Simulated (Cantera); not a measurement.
# Equilibrium for silicon oxide and oxynitride deposition: TEOS + NO + H₂

Input: 1 mol TEOS, 0.8 mol NO, 0.14 mol H₂.

Equilibrium computed with Cantera from the NASA thermochemical tables; the gas is ideal and each condensed phase is pure. Candidate condensed phases: C, C₆H₆, C₇H₈, C₈H₁₈, H₂O, Si, SiC, SiO₂, Si₂N₂O, Si₃N₄; 151 gas species. The feed counts by its element totals alone. Mutual solubility and eutectic melting of coexisting phases are not modelled. The tables hold silica as quartz up to 1696 K and as liquid above; real silica turns to tridymite and cristobalite and melts near 1996 K. The numbers say what is thermodynamically allowed, not how fast it happens.

Stable condensed phases:

```
T in °C \ P in Pa
              5     26    140    710   3700  19000 100000
    975       A      B      C      C      D      D      D
    925       B      C      C      D      D      D      D
    875       C      C      D      D      D      D      D
    825       C      D      D      D      D      D      D
    775       C      D      D      D      D      D      D
    725       D      D      D      D      D      D      D
    675       D      D      D      D      D      D      D
    625       D      D      D      D      D      D      D
    575       D      D      D      D      D      D      D
    525       D      D      D      D      D      D      D
    475       D      D      D      D      D      D      D
    425       D      D      D      D      D      D      D
    375       D      D      D      D      D      D      D
    325       D      D      D      D      D      D      D
```

A: C + SiC; B: C + SiC + Si₂N₂O; C: C + SiO₂ + Si₂N₂O; D: C + SiO₂.
